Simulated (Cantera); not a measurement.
A perfectly stirred reactor is fed with C2H6 : O2 : N2 = 1 : 3.3 : 19.4 (molar parts), equivalence ratio 1.1, at 0.340 bar; it is adiabatic with a 500 K inlet, and is followed from long to short residence time, starting on the burning branch (τ in s: 0.21, 0.063, 0.019, 0.0056, 0.0017, 0.0005, 0.00015, 4.4e-05, 1.3e-05, 3.9e-06).

Computed with Cantera and GRI-Mech 3.0 (53 species, 325 reactions).

One state of this run: T (K) = 1725; x C2H6 = 3.69e-5; x O2 = 0.0117; x NO = 5.13e-5; x C2H4 = 1.62e-5; x HCN = 1.79e-6; x OH = 0.00380; x CH2 = 3.26e-6. x: mole fraction; the columns are a selection and need not sum to one.

Question: Which value of τ (s) does it belong to?
(A) 0.00050
(B) 4.4e-5
(C) 0.0017
(D) 0.00015

Answer: C, 0.0017
